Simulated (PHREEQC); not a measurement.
PHREEQC input (ion-association model, phreeqc.dat):

```
SOLUTION 1
  temp 45
  units mol/kgw
  pH 7 charge
  S(6) 0.0162
  Al 0.0108
  Cl 0.18022
  Cu(2) 0.00011
  C(4) 0.0024
  Na 0.1824
END
```

Output (species under 1e-10 mol/kgw left out):

```
Initial solution 1.

-----------------------------Solution composition------------------------------

	Elements           Molality       Moles

	Al                1.080e-02   1.080e-02
	C(4)              2.400e-03   2.400e-03
	Cl                1.802e-01   1.802e-01
	Cu(2)             1.100e-04   1.100e-04
	Na                1.824e-01   1.824e-01
	S(6)              1.620e-02   1.620e-02

----------------------------Description of solution----------------------------

                                       pH  =   4.438      Charge balance
                                       pe  =   4.000
    Specific Conductance (µS/cm,  45°C)  = 28048
                        Density (g/cm³)  =   0.99927
                               Volume (L)  =   1.01333
                        Activity of water  =   0.993
                 Ionic strength (mol/kgw)  =   2.190e-01
                       Mass of water (kg)  =   1.000e+00
                 Total alkalinity (eq/kg)  =   2.400e-03
                       Total CO2 (mol/kg)  =   2.400e-03
                       Temperature (°C)  =  45.00
                  Electrical balance (eq)  =  -4.857e-17
 Percent error, 100*(Cat-|An|)/(Cat+|An|)  =  -0.00
                               Iterations  =  12
                                  Total H  = 1.110150e+02
                                  Total O  = 5.557828e+01

----------------------------Distribution of species----------------------------

                                               Log       Log       Log    mole V
   Species          Molality    Activity  Molality  Activity     Gamma  cm³/mol

   H+              4.622e-05   3.644e-05    -4.335    -4.438    -0.103      0.00
   OH-             1.592e-09   1.100e-09    -8.798    -8.959    -0.160     -3.04
   H2O             5.551e+01   9.935e-01     1.744    -0.003     0.000     18.19
Al            1.080e-02
   AlSO4+          5.067e-03   3.622e-03    -2.295    -2.441    -0.146     (0)
   Al+3            3.478e-03   4.088e-04    -2.459    -3.388    -0.930    -41.93
   AlOH+2          1.335e-03   3.860e-04    -2.875    -3.413    -0.539    -27.54
   Al(OH)2+        5.299e-04   3.886e-04    -3.276    -3.410    -0.135     (0)
   Al(SO4)2-       3.841e-04   2.746e-04    -3.416    -3.561    -0.146     (0)
   Al(OH)3         5.350e-06   5.627e-06    -5.272    -5.250     0.022     (0)
   Al(OH)4-        5.894e-07   4.213e-07    -6.230    -6.375    -0.146     (0)
   AlHSO4+2        5.036e-08   1.467e-08    -7.298    -7.834    -0.536     (0)
C(4)          2.400e-03
   CO2             2.350e-03   2.471e-03    -2.629    -2.607     0.022     35.41
   HCO3-           4.719e-05   3.460e-05    -4.326    -4.461    -0.135     26.52
   NaHCO3          2.204e-06   2.318e-06    -5.657    -5.635     0.022      1.80
   CuHCO3+         5.149e-07   3.783e-07    -6.288    -6.422    -0.134     (0)
   (CO2)2          1.921e-07   2.020e-07    -6.717    -6.695     0.022     70.81
   CuCO3           6.738e-09   7.086e-09    -8.171    -8.150     0.022     (0)
   NaCO3-          5.227e-10   3.840e-10    -9.282    -9.416    -0.134      1.58
   CO3-2           2.092e-10   6.050e-11    -9.679   -10.218    -0.539     -3.16
Cl            1.802e-01
   Cl-             1.802e-01   1.262e-01    -0.744    -0.899    -0.155     18.75
   CuCl+           2.637e-05   1.855e-05    -4.579    -4.732    -0.153     -2.71
   CuCl2           1.464e-06   1.539e-06    -5.835    -5.813     0.022     49.01
   CuCl3-          1.366e-09   9.608e-10    -8.865    -9.017    -0.153     (0)
Cu(2)         1.100e-04
   Cu+2            7.105e-05   2.181e-05    -4.148    -4.661    -0.513    -25.93
   CuCl+           2.637e-05   1.855e-05    -4.579    -4.732    -0.153     -2.71
   CuSO4           1.059e-05   1.114e-05    -4.975    -4.953     0.022     15.02
   CuCl2           1.464e-06   1.539e-06    -5.835    -5.813     0.022     49.01
   CuHCO3+         5.149e-07   3.783e-07    -6.288    -6.422    -0.134     (0)
   CuOH+           8.454e-09   5.947e-09    -8.073    -8.226    -0.153     (0)
   CuCO3           6.738e-09   7.086e-09    -8.171    -8.150     0.022     (0)
   CuCl3-          1.366e-09   9.608e-10    -8.865    -9.017    -0.153     (0)
   Cu2(OH)2+2      3.416e-10   9.949e-11    -9.466   -10.002    -0.536     (0)
   Cu(OH)2         3.221e-10   3.388e-10    -9.492    -9.470     0.022     (0)
Na            1.824e-01
   Na+             1.802e-01   1.324e-01    -0.744    -0.878    -0.134     -0.14
   NaSO4-          2.240e-03   1.642e-03    -2.650    -2.785    -0.135     17.00
   NaHCO3          2.204e-06   2.318e-06    -5.657    -5.635     0.022      1.80
   NaCO3-          5.227e-10   3.840e-10    -9.282    -9.416    -0.134      1.58
S(6)          1.620e-02
   SO4-2           8.097e-03   2.197e-03    -2.092    -2.658    -0.566     17.95
   AlSO4+          5.067e-03   3.622e-03    -2.295    -2.441    -0.146     (0)
   NaSO4-          2.240e-03   1.642e-03    -2.650    -2.785    -0.135     17.00
   Al(SO4)2-       3.841e-04   2.746e-04    -3.416    -3.561    -0.146     (0)
   HSO4-           1.693e-05   1.244e-05    -4.771    -4.905    -0.134     41.62
   CuSO4           1.059e-05   1.114e-05    -4.975    -4.953     0.022     15.02
   AlHSO4+2        5.036e-08   1.467e-08    -7.298    -7.834    -0.536     (0)

------------------------------Saturation indices-------------------------------

  Phase               SI** log IAP   log K(318 K,   1 atm)

  Al(OH)3(a)        0.34      9.92    9.58  Al(OH)3
  CO2(g)           -0.94     -2.61   -1.67  CO2
  Gibbsite          2.86      9.92    7.06  Al(OH)3
  H2(g)           -16.98    -20.11   -3.13  H2
  H2O(g)           -1.03     -0.00    1.03  H2O
  Halite           -3.36     -1.78    1.59  NaCl
  O2(g)           -43.11    -46.12   -3.01  O2

**For a gas, SI = log10(fugacity). Fugacity = pressure * phi / 1 atm.
  For ideal gases, phi = 1.
```

This is a speciation only: nothing precipitates in the calculation. The solution is supersaturated, for example in Al(OH)3(a), Gibbsite (slow to form), so a real one may precipitate; this is no full list. Complexes and solids missing from the database can't appear. At this temperature some constants are extrapolated from 25 °C, and those without enthalpy data are left unchanged. Rows of some solids may be left out of the saturation table. The pe isn't typed and stays at its default of 4, so the indices of metals, sulfur and redox gases mean little. The printed conductance leaves out ions that have no diffusion coefficient in the database. Solids whose constants lack an enthalpy keep their 25 °C log K in the table.
